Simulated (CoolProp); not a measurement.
CHF3 (R23) at 298.15 K and 3.44 MPa is throttled through a valve to 1.47 MPa with no heat exchange. Each further row changes one setting.

Computed with CoolProp (reference Helmholtz-energy equation of state, Penoncello 2003).

```json
[
 {"case": "as stated", "temperature change (K)": "[?]", "final density (kg/m³)": "[?]"},
 {"case": "outlet pressure 0.441 MPa", "temperature change (K)": "[?]", "final density (kg/m³)": "[?]"},
 {"case": "outlet pressure 1.91 MPa", "temperature change (K)": "[?]", "final density (kg/m³)": "[?]"}
]
```

### Question
Some entries are withheld; supply them.

### Answer

- as stated, temperature change (K): -31.1
- as stated, final density (kg/m³): 57.4
- outlet pressure 0.441 MPa, temperature change (K): -52.9
- outlet pressure 0.441 MPa, final density (kg/m³): 16.3
- outlet pressure 1.91 MPa, temperature change (K): -23.2
- outlet pressure 1.91 MPa, final density (kg/m³): 76.2
